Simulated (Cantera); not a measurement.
A freely propagating, adiabatic, planar premixed flame of C2H4 : O2 : N2 = 1 : 2.31 : 7.85 (molar parts), equivalence ratio 1.3, unburnt at 425 K and 2.37 atm; multicomponent+Soret transport, grid criteria slope 0.08 and curve 0.16, no radiation.

Model: GRI-Mech 3.0 (53 species, 325 reactions), integrated in Cantera. GRI-Mech 3.0 was tuned for natural gas; its chemistry of ethylene as a main component is partial and can be far from experiment. Burning velocities carry a grid error of a few per cent, more on coarse grids.

x: mole fraction of selected species; z is measured from the peak of heat release.

```json
[
 {"z (mm)": "-0.278", "T (K)": "425", "u (m/s)": "1.52", "x C2H4": "0.0896", "x O2": "0.207", "x NO2": "<1e-8", "x CH2O": "1.30e-8", "x HO2": "(withheld)", "x H2": "0.000294"},
 {"z (mm)": "-0.185", "T (K)": "425", "u (m/s)": "1.53", "x C2H4": "0.0895", "x O2": "0.207", "x NO2": "<1e-8", "x CH2O": "3.53e-7", "x HO2": "(withheld)", "x H2": "0.00108"},
 {"z (mm)": "-0.139", "T (K)": "427", "u (m/s)": "1.53", "x C2H4": "0.0894", "x O2": "0.206", "x NO2": "<1e-8", "x CH2O": "2.56e-6", "x HO2": "(withheld)", "x H2": "0.00233"},
 {"z (mm)": "-0.0927", "T (K)": "444", "u (m/s)": "1.60", "x C2H4": "0.0889", "x O2": "0.205", "x NO2": "3.24e-8", "x CH2O": "4.53e-5", "x HO2": "(withheld)", "x H2": "0.00573"},
 {"z (mm)": "-0.0464", "T (K)": "755", "u (m/s)": "2.78", "x C2H4": "0.0774", "x O2": "0.179", "x NO2": "3.81e-7", "x CH2O": "0.00135", "x HO2": "(withheld)", "x H2": "0.0161"},
 {"z (mm)": "-0.0232", "T (K)": "1236", "u (m/s)": "4.65", "x C2H4": "0.0502", "x O2": "0.133", "x NO2": "1.75e-7", "x CH2O": "0.00254", "x HO2": "(withheld)", "x H2": "0.0254"},
 {"z (mm)": "0", "T (K)": "1696", "u (m/s)": "6.56", "x C2H4": "0.0185", "x O2": "0.0819", "x NO2": "4.00e-8", "x CH2O": "0.00127", "x HO2": "(withheld)", "x H2": "0.0332"},
 {"z (mm)": "0.0232", "T (K)": "1995", "u (m/s)": "7.83", "x C2H4": "0.00319", "x O2": "0.0453", "x NO2": "<1e-8", "x CH2O": "0.000395", "x HO2": "(withheld)", "x H2": "0.0344"},
 {"z (mm)": "0.0464", "T (K)": "2140", "u (m/s)": "8.42", "x C2H4": "0.000262", "x O2": "0.0248", "x NO2": "<1e-8", "x CH2O": "0.000127", "x HO2": "(withheld)", "x H2": "0.0318"},
 {"z (mm)": "0.0927", "T (K)": "2217", "u (m/s)": "8.69", "x C2H4": "5.14e-7", "x O2": "0.0104", "x NO2": "<1e-8", "x CH2O": "4.23e-6", "x HO2": "(withheld)", "x H2": "0.0288"},
 {"z (mm)": "0.185", "T (K)": "2266", "u (m/s)": "8.82", "x C2H4": "<1e-8", "x O2": "0.00580", "x NO2": "<1e-8", "x CH2O": "<1e-8", "x HO2": "(withheld)", "x H2": "0.0297"},
 {"z (mm)": "0.371", "T (K)": "2322", "u (m/s)": "9.00", "x C2H4": "<1e-8", "x O2": "0.00418", "x NO2": "<1e-8", "x CH2O": "<1e-8", "x HO2": "(withheld)", "x H2": "0.0298"},
 {"z (mm)": "0.742", "T (K)": "2383", "u (m/s)": "9.20", "x C2H4": "<1e-8", "x O2": "0.00278", "x NO2": "1.03e-8", "x CH2O": "<1e-8", "x HO2": "(withheld)", "x H2": "0.0291"}
]
```

**Question.** What belongs in the gaps?

**Answer.** 
- -0.278, x HO2: 4.01e-8
- -0.185, x HO2: 7.50e-7
- -0.139, x HO2: 4.40e-6
- -0.0927, x HO2: 5.28e-5
- -0.0464, x HO2: 0.000878
- -0.0232, x HO2: 0.00113
- 0, x HO2: 0.000472
- 0.0232, x HO2: 9.00e-5
- 0.0464, x HO2: 2.02e-5
- 0.0927, x HO2: 5.36e-6
- 0.185, x HO2: 3.19e-6
- 0.371, x HO2: 2.27e-6
- 0.742, x HO2: 1.47e-6
